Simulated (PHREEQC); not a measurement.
# Metal-bearing waste water: an equilibrium model

Dissolve 0.07 mol/kgw FeCl3, 0.011 mol/kgw CaCl2, 0.00066 mol/kgw H2SO4 and 0.049 mol/kgw Na2SO4 at 30 °C. Closed to the air; pH follows from the charge balance.

Computed with PHREEQC (ion-association model, phreeqc.dat).

### Question
Give the saturation index SI = log(IAP/K) of Hematite (Fe2O3), Halite (NaCl), Fe(OH)3(a) (Fe(OH)3), Gypsum (CaSO4:2H2O), Goethite (FeOOH), before anything precipitates. Which could form?

### Answer
Hematite +11.11; Halite -3.57; Fe(OH)3(a) -1.53; Gypsum -0.61; Goethite +4.54. Supersaturated: Hematite, Goethite. (pH 2.16.)
